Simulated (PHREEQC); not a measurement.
PHREEQC input (ion-association model, wateq4f.dat):

```
SOLUTION 1
  temp 25
  units mmol/kgw
  pH 7 charge
  Cl 21.48
  Pb 0.24
  Na 21
  N(5) 2.6
  Cu(2) 1.3
END
```

Output (species under 1e-10 mol/kgw left out):

```
Initial solution 1.

-----------------------------Solution composition------------------------------

	Elements           Molality       Moles

	Cl                2.148e-02   2.148e-02
	Cu(2)             1.300e-03   1.300e-03
	N(5)              2.600e-03   2.600e-03
	Na                2.100e-02   2.100e-02
	Pb                2.400e-04   2.400e-04

----------------------------Description of solution----------------------------

                                       pH  =   5.280      Charge balance
                                       pe  =   4.000
                        Activity of water  =   0.999
                 Ionic strength (mol/kgw)  =   2.537e-02
                       Mass of water (kg)  =   1.000e+00
                 Total alkalinity (eq/kg)  =   7.818e-16
                       Temperature (°C)  =  25.00
                  Electrical balance (eq)  =   1.339e-15
 Percent error, 100*(Cat-|An|)/(Cat+|An|)  =   0.00
                               Iterations  =  10
                                  Total H  = 1.110124e+02
                                  Total O  = 5.551402e+01

----------------------------Distribution of species----------------------------

                                               Log       Log       Log    mole V
   Species          Molality    Activity  Molality  Activity     Gamma  cm³/mol

   H+              5.962e-06   5.250e-06    -5.225    -5.280    -0.055      0.00
   OH-             2.232e-09   1.905e-09    -8.651    -8.720    -0.069     (0)
   H2O             5.551e+01   9.992e-01     1.744    -0.000     0.000     18.07
Cl            2.148e-02
   Cl-             2.136e-02   1.825e-02    -1.670    -1.739    -0.068     (0)
   PbCl+           7.386e-05   6.342e-05    -4.132    -4.198    -0.066     (0)
   CuCl+           4.069e-05   3.486e-05    -4.391    -4.458    -0.067     (0)
   PbCl2           1.824e-06   1.835e-06    -5.739    -5.736     0.003     (0)
   CuCl2           3.397e-07   3.417e-07    -6.469    -6.466     0.003     (0)
   PbCl3-          3.098e-08   2.660e-08    -7.509    -7.575    -0.066     (0)
   PbCl4-2         4.276e-10   2.324e-10    -9.369    -9.634    -0.265     (0)
Cu(2)         1.300e-03
   Cu+2            1.254e-03   7.095e-04    -2.902    -3.149    -0.247     (0)
   CuCl+           4.069e-05   3.486e-05    -4.391    -4.458    -0.067     (0)
   CuOH+           1.576e-06   1.350e-06    -5.802    -5.870    -0.067     (0)
   Cu2(OH)2+2      1.468e-06   7.979e-07    -5.833    -6.098    -0.265     (0)
   Cu(OH)2         5.338e-07   5.370e-07    -6.273    -6.270     0.003     (0)
   CuCl2           3.397e-07   3.417e-07    -6.469    -6.466     0.003     (0)
N(5)          2.600e-03
   NO3-            2.597e-03   2.209e-03    -2.586    -2.656    -0.070     (0)
   PbNO3+          3.321e-06   2.852e-06    -5.479    -5.545    -0.066     (0)
Na            2.100e-02
   Na+             2.100e-02   1.807e-02    -1.678    -1.743    -0.065     (0)
Pb            2.400e-04
   Pb+2            1.606e-04   8.728e-05    -3.794    -4.059    -0.265     (0)
   PbCl+           7.386e-05   6.342e-05    -4.132    -4.198    -0.066     (0)
   PbNO3+          3.321e-06   2.852e-06    -5.479    -5.545    -0.066     (0)
   PbCl2           1.824e-06   1.835e-06    -5.739    -5.736     0.003     (0)
   PbOH+           3.772e-07   3.239e-07    -6.423    -6.490    -0.066     (0)
   PbCl3-          3.098e-08   2.660e-08    -7.509    -7.575    -0.066     (0)
   Pb2OH+3         2.495e-09   6.328e-10    -8.603    -9.199    -0.596     (0)
   PbCl4-2         4.276e-10   2.324e-10    -9.369    -9.634    -0.265     (0)

------------------------------Saturation indices-------------------------------

  Phase               SI** log IAP   log K(298 K,   1 atm)

  Atacamite         0.46      7.80    7.34  Cu2(OH)3Cl
  Cotunnite        -2.77     -7.54   -4.77  PbCl2
  Cu(OH)2          -1.23      7.41    8.64  Cu(OH)2
  Cu2(OH)3NO3      -2.36      6.88    9.24  Cu2(OH)3NO3
  H2(g)           -18.56    -21.71   -3.15  H2
  H2O(g)           -1.51     -0.00    1.51  H2O
  Halite           -5.06     -3.48    1.58  NaCl
  Litharge         -6.22      6.50   12.72  PbO
  Massicot         -6.41      6.50   12.91  PbO
  Melanothallite  -10.36     -6.63    3.73  CuCl2
  Minium          -35.63     38.06   73.69  Pb3O4
  O2(g)           -46.07    -48.96   -2.89  O2
  Pb(OH)2          -1.65      6.50    8.15  Pb(OH)2
  Pb2O(OH)2       -13.20     13.00   26.20  PbO:Pb(OH)2
  Pb2O3           -29.48     31.56   61.04  Pb2O3
  PbMetal         -16.33    -12.06    4.27  Pb
  PbO:0.3H2O       -6.48      6.50   12.98  PbO:0.33H2O
  Plattnerite     -24.24     25.06   49.30  PbO2
  Tenorite         -0.21      7.41    7.62  CuO

**For a gas, SI = log10(fugacity). Fugacity = pressure * phi / 1 atm.
  For ideal gases, phi = 1.
```

Precipitation was switched off in this run. The solution is supersaturated, for example in Atacamite, so a real one may precipitate; this is no full list. Complexes and solids missing from the database can't appear. Rows of some solids may be left out of the saturation table. The pe isn't typed and stays at its default of 4, so the indices of metals, sulfur and redox gases mean little.
